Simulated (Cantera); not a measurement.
What does this Cantera script print?

```python
import numpy as np
import cantera as ct

gas = ct.Solution("gri30.yaml")
gas.TPX = 1448, 650000, {'C2H4': 1, 'O2': 3.7, 'N2': 13.9}
reactor = ct.IdealGasReactor(gas, energy="on", clone=False)
net = ct.ReactorNet([reactor])
net.rtol, net.atol = 1e-08, 1e-16
show = ['C2H4', 'O2', 'H2O2', 'O', 'CH2', 'CO', 'C2H2']
times = np.geomspace(2e-06, 5, 12)

steps = ct.SolutionArray(gas, extra=["t"])
rows = []
print(f"{'t/s':>10s}{'T/K':>9s}{'P/Pa':>11s}" + "".join(f"{s:>11s}" for s in show))
for t in times:
    while net.time < t:
        t_next = net.step()
        steps.append(gas.state, t=t_next)
    rows.append([np.interp(t, steps.t, y) for y in (steps.T, steps.P, *steps(*show).X.T)])
    print(f"{t:10.3e}{rows[-1][0]:9.1f}{rows[-1][1]:11.4g}" + "".join(f"{x:11.3e}" for x in rows[-1][2:]))
rate = np.gradient(steps.T, steps.t)
print("integrator steps:", len(steps.t))
if steps.T.max() > steps.T[0] + 200:
    print(f"time of steepest temperature rise: {steps.t[rate.argmax()]:.4e} s")
gas.TPX = 1448, 650000, {'C2H4': 1, 'O2': 3.7, 'N2': 13.9}
gas.equilibrate("UV")
print(f"equilibrium (UV): T = {gas.T:.1f} K  " + "  ".join(f"{s} {gas[s].X[0]:.3e}" for s in show))
```

It prints:

```
       t/s      T/K       P/Pa       C2H4         O2       H2O2          O        CH2         CO       C2H2
 2.000e-06   1448.0    6.5e+05  5.376e-02  1.989e-01  2.453e-13  2.481e-09  9.338e-14  4.626e-08  8.520e-07
 7.632e-06   1449.4  6.507e+05  5.343e-02  1.985e-01  2.508e-06  8.248e-06  2.398e-08  1.582e-04  1.443e-05
 2.913e-05   3074.3  1.428e+06  4.142e-22  4.631e-02  1.344e-06  8.339e-03  1.301e-13  3.628e-02  3.690e-17
 1.112e-04   3055.4  1.418e+06  4.269e-22  4.094e-02  1.237e-06  7.380e-03  1.185e-13  3.623e-02  3.589e-17
 4.242e-04   3051.1  1.415e+06  4.303e-22  3.974e-02  1.213e-06  7.170e-03  1.160e-13  3.623e-02  3.568e-17
 1.619e-03   3051.1  1.415e+06  4.303e-22  3.974e-02  1.213e-06  7.170e-03  1.159e-13  3.623e-02  3.568e-17
 6.178e-03   3051.1  1.415e+06  4.303e-22  3.974e-02  1.213e-06  7.170e-03  1.159e-13  3.623e-02  3.568e-17
 2.357e-02   3051.1  1.415e+06  4.303e-22  3.974e-02  1.213e-06  7.170e-03  1.159e-13  3.623e-02  3.568e-17
 8.997e-02   3051.1  1.415e+06  4.303e-22  3.974e-02  1.213e-06  7.170e-03  1.159e-13  3.623e-02  3.568e-17
 3.433e-01   3051.1  1.415e+06  4.303e-22  3.974e-02  1.213e-06  7.170e-03  1.159e-13  3.623e-02  3.568e-17
 1.310e+00   3051.1  1.415e+06  4.303e-22  3.974e-02  1.213e-06  7.170e-03  1.159e-13  3.623e-02  3.568e-17
 5.000e+00   3051.1  1.415e+06  4.303e-22  3.974e-02  1.213e-06  7.170e-03  1.159e-13  3.623e-02  3.568e-17
integrator steps: 1641
time of steepest temperature rise: 1.0802e-05 s
equilibrium (UV): T = 3051.1 K  C2H4 4.855e-22  O2 3.974e-02  H2O2 1.213e-06  O 7.170e-03  CH2 1.308e-13  CO 3.623e-02  C2H2 3.782e-17
```

Cantera simulation using GRI-Mech 3.0 (53 species, 325 reactions); the numbers are that mechanism's predictions, not measurements. GRI-Mech 3.0 was tuned for natural gas; its chemistry of ethylene as a main component is partial and can be far from experiment. Above 3000 K some thermodynamic fits are extrapolated.
